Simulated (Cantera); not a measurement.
What does this Cantera script print?

```python
import numpy as np
import cantera as ct

gas_names = """
    NH3 HCL N2
""".split()
cond_names = """
    PbCL2(s) PbCL2(L) Pb(cr) Pb(L)
""".split()


# ... load() reads the species with a 1 bar reference pressure and builds the phases ...
species = {s.name: s for s in load("nasa_gas.yaml", gas_names) + load("nasa_condensed.yaml", cond_names)}
# Each term lists the table entries of one substance; the one whose range holds T is used.
reactions = {
    '3 PbCl2 + 2 NH3(g) = 3 Pb + 6 HCl(g) + N2(g)':
        [(-3, ['PbCL2(s)', 'PbCL2(L)']), (-2, ['NH3']), (3, ['Pb(cr)', 'Pb(L)']), (6, ['HCL']), (1, ['N2'])],
}


def pick(names, T):
    return next(species[n] for n in names if species[n].thermo.min_temp <= T <= species[n].thermo.max_temp)


results = []
for label, terms in reactions.items():
    print(label)
    print("     T/K   dH/kJ  dS/(J/K)   dG/kJ   log10 K")
    for T in [300, 925, 975, 1025, 1075, 1125, 1175, 1225, 1275, 1325, 1375, 1425]:
        used = [(nu, pick(names, T)) for nu, names in terms]
        dH = sum(nu * s.thermo.h(T) for nu, s in used) / 1e6
        dS = sum(nu * s.thermo.s(T) for nu, s in used) / 1e3
        dG = dH - T * dS / 1e3
        logK = -dG * 1e6 / (ct.gas_constant * T * np.log(10))
        results.append((label, T, dH, dS, dG, logK, [s.name for _, s in used]))
        print(f"{T:8g} {dH:8.1f} {dS:8.1f} {dG:8.1f} {logK:8.2f}")
```

It prints:

```
3 PbCl2 + 2 NH3(g) = 3 Pb + 6 HCl(g) + N2(g)
     T/K   dH/kJ  dS/(J/K)   dG/kJ   log10 K
     300    616.2    713.8    402.1   -70.01
     925    523.9    591.0    -22.8     1.29
     975    517.1    583.8    -52.1     2.79
    1025    510.3    577.0    -81.2     4.14
    1075    503.4    570.5   -109.8     5.34
    1125    496.5    564.2   -138.2     6.42
    1175    489.6    558.2   -166.3     7.39
    1225    482.6    552.4   -194.0     8.27
    1275    475.7    546.8   -221.5     9.08
    1325    468.7    541.4   -248.7     9.81
    1375    461.6    536.2   -275.7    10.47
    1425    454.6    531.2   -302.3    11.08
```

Standard-state values (1 bar) from the NASA 1993 polynomials, evaluated with Cantera. Condensed species are held in their standard states even where they would react or evaporate.
